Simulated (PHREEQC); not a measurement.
TMAH is added in steps, without added water, to 1 kg of water holding 0.0075 mol/kgw HF, 0.004 mol/kgw NaF and 0.00028 mol/kgw H4SiO4, at 25 °C. O2 is buffered at 0.21 atm. CO2 from the air is kept out. The run lets SiO2(a) precipitate or redissolve, and no other solid.

Base run: PHREEQC, ion-association model, phreeqc.dat. Each further column changes one thing. The table gives H4SiO4 (mol/kgw).

```csv
TMAH added (mol),base,diluted 5-fold with water,0.0042 mol/kgw KCl added,HF left out,no solid may form
0,5.36e-8,4.07e-5,5.16e-8,0.000280,5.36e-8
0.0015,8.66e-8,___,8.39e-8,1.46e-5,8.66e-8
0.0035,3.72e-7,1.88e-6,3.62e-7,5.70e-6,3.72e-7
0.005,4.42e-6,1.07e-6,4.31e-6,3.87e-6,4.42e-6
0.007,0.000229,6.68e-7,0.000229,___,0.000229
0.0085,2.35e-5,5.19e-7,2.35e-5,___,2.35e-5
0.0105,6.73e-6,___,6.72e-6,1.72e-6,6.73e-6
0.012,4.33e-6,3.36e-7,4.32e-6,1.48e-6,4.33e-6
```

**Question.** Fill in the missing entries.

**Answer.** 
- 0.0015, diluted 5-fold with water: 5.59e-5
- 0.007, HF left out: 2.69e-6
- 0.0085, HF left out: 2.17e-6
- 0.0105, diluted 5-fold with water: 3.97e-7

(CH3)4N+ isn't in the database: it is added as a free cation with an ion size of 4 Å. SiF6-2 is the database's only silicon fluoride. Solids allowed in the column '0.0042 mol/kgw KCl added': SiO2(a), Halite, Sylvite.
